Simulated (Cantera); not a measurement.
Mixture: C₂H₄ : O₂ : N₂ = 1 : 2.14 : 8.06 (molar parts), equivalence ratio 1.4, at 33.6 atm, adiabatic and at constant volume. Ignition delay is the time to a rise of 400 K.

Model: GRI-Mech 3.0 (53 species, 325 reactions), integrated in Cantera. GRI-Mech 3.0 was tuned for natural gas; its chemistry of ethylene as a main component is partial and can be far from experiment. The pressure lies above the range GRI-Mech 3.0 was tuned for (to about 10 atm). Where the delays flatten at high temperature, the 400 K rule measures the pace of heat release, not the induction time.

Problem. What does this change do: pressure from 33.6 atm to 9.87 atm?

Solution. 
| quantity | before | after |
|---|---|---|
| delay at 1300 K | 0.123 ms | 93.2 µs |
| delay at 1450 K | 8.61 µs | 7.84 µs |
| delay at 1600 K | 1.40 µs | 2.62 µs |
| delay at 1750 K | 0.563 µs | 1.41 µs |
| delay at 1900 K | 0.322 µs | 0.903 µs |
| apparent activation energy between 1825 and 1975 K | 94 kJ/mol | 79 kJ/mol |

Problem. What does this change do: pressure from 33.6 atm to 1.00 atm?

Solution. 
| quantity | before | after |
|---|---|---|
| delay at 1300 K | 0.123 ms | 98.7 µs |
| delay at 1450 K | 8.61 µs | 34.6 µs |
| delay at 1600 K | 1.40 µs | 18.4 µs |
| delay at 1750 K | 0.563 µs | 11.5 µs |
| delay at 1900 K | 0.322 µs | 7.86 µs |
| apparent activation energy between 1825 and 1975 K | 94 kJ/mol | 71 kJ/mol |

Problem. What does this change do: pressure from 33.6 atm to 4.93 atm?

Solution. 
```tsv
quantity	before	after
delay at 1300 K	0.123 ms	77.2 µs
delay at 1450 K	8.61 µs	10.5 µs
delay at 1600 K	1.40 µs	4.45 µs
delay at 1750 K	0.563 µs	2.58 µs
delay at 1900 K	0.322 µs	1.70 µs
apparent activation energy between 1825 and 1975 K	94 kJ/mol	75 kJ/mol
```
